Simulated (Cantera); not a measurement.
Standard-state values (1 bar) from the NASA 1993 polynomials, evaluated with Cantera. Values are per mole of reaction as written; species without (g) are pure solids or liquids, kept so even where they would boil at 1 bar.

4 K(g) + C2H2(g) + 8 O(g) ⇌ 2 K2CO3 + 2 OH(g)

```tsv
T (K)	ΔH° (kJ)	ΔS° (J/K)	ΔG° (kJ)	log10 K	condensed phases
800	___	___	___	___	K2CO3(s)
1000	-4759.1	-1398.8	-3360.3	175.52	K2CO3(s)
1200	___	___	___	___	K2CO3(l)
1400	-4644.1	-1301.8	-2821.6	105.27	K2CO3(l)
1600	-4612.4	-1280.6	-2563.3	83.68	K2CO3(l)
1800	-4580.8	-1262.0	-2309.1	67.01	K2CO3(l)
2000	-4549.4	-1245.5	-2058.4	53.76	K2CO3(l)
2200	-4518.2	-1230.6	-1810.8	42.99	K2CO3(l)
2400	___	___	___	___	K2CO3(l)
```

Question: Some entries are withheld; supply them.

Answer: 
- 800, ΔH° (kJ): -4779.7
- 800, ΔS° (J/K): -1421.6
- 800, ΔG° (kJ): -3642.4
- 800, log10 K: 237.82
- 1200, ΔH° (kJ): -4675.9
- 1200, ΔS° (J/K): -1326.4
- 1200, ΔG° (kJ): -3084.3
- 1200, log10 K: 134.25
- 2400, ΔH° (kJ): -4487.2
- 2400, ΔS° (J/K): -1217.2
- 2400, ΔG° (kJ): -1566.0
- 2400, log10 K: 34.08
